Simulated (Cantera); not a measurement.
Cantera run:

```python
import numpy as np
import cantera as ct

gas_names = """
    O2 F2
""".split()
cond_names = """
    Cu(cr) CuF2(s) CuO(s) Cu2O(s)
""".split()


# ... load() reads the species with a 1 bar reference pressure and builds the phases ...
species = {s.name: s for s in load("nasa_gas.yaml", gas_names) + load("nasa_condensed.yaml", cond_names)}
T = 675
g = {n: (s.thermo.h(T) - T * s.thermo.s(T)) / (ct.gas_constant * T * np.log(10)) for n, s in species.items()}
valid = cond_names  # the entries whose range holds T


def stable(la, lb):
    # potentials (over RT ln 10) of the two non-metals from log10 p(O2) and log10 p(F2) in bar
    mu = {}
    mu["O"] = (g["O2"] + la) / 2
    mu["F"] = (g["F2"] + lb) / 2
    cost = {}
    for n in valid:
        c = species[n].composition
        cost[n] = (g[n] - sum(c.get(e, 0) * m for e, m in mu.items())) / c["Cu"]
    return min(cost, key=cost.get)


results = []
for lb in [0, -4.4, -8.8, -13.2, -17.5, -21.9, -26.3, -30.7, -35.1, -39.5, -43.8, -48.2, -52.6, -57]:
    row = [stable(la, lb) for la in [-19, -17.5, -16.1, -14.6, -13.2, -11.7, -10.2, -8.8, -7.3, -5.8, -4.4, -2.9, -1.5, 0]]
    results.append(row)
    print(f"{lb:6.1f}  " + " ".join(f"{valid.index(n):x}" for n in row))
print("key: " + ", ".join(f"{i:x} {n}" for i, n in enumerate(valid)))
```

Result:

```
   0.0  1 1 1 1 1 1 1 1 1 1 1 1 1 1
  -4.4  1 1 1 1 1 1 1 1 1 1 1 1 1 1
  -8.8  1 1 1 1 1 1 1 1 1 1 1 1 1 1
 -13.2  1 1 1 1 1 1 1 1 1 1 1 1 1 1
 -17.5  1 1 1 1 1 1 1 1 1 1 1 1 1 1
 -21.9  1 1 1 1 1 1 1 1 1 1 1 1 1 1
 -26.3  1 1 1 1 1 1 1 1 1 1 1 1 1 1
 -30.7  1 1 1 1 1 1 1 1 2 2 2 2 2 2
 -35.1  0 3 3 3 3 3 2 2 2 2 2 2 2 2
 -39.5  0 3 3 3 3 3 2 2 2 2 2 2 2 2
 -43.8  0 3 3 3 3 3 2 2 2 2 2 2 2 2
 -48.2  0 3 3 3 3 3 2 2 2 2 2 2 2 2
 -52.6  0 3 3 3 3 3 2 2 2 2 2 2 2 2
 -57.0  0 3 3 3 3 3 2 2 2 2 2 2 2 2
key: 0 Cu(cr), 1 CuF2(s), 2 CuO(s), 3 Cu2O(s)
```

Source: NASA polynomial tables (part measured, part estimated), evaluated in Cantera.
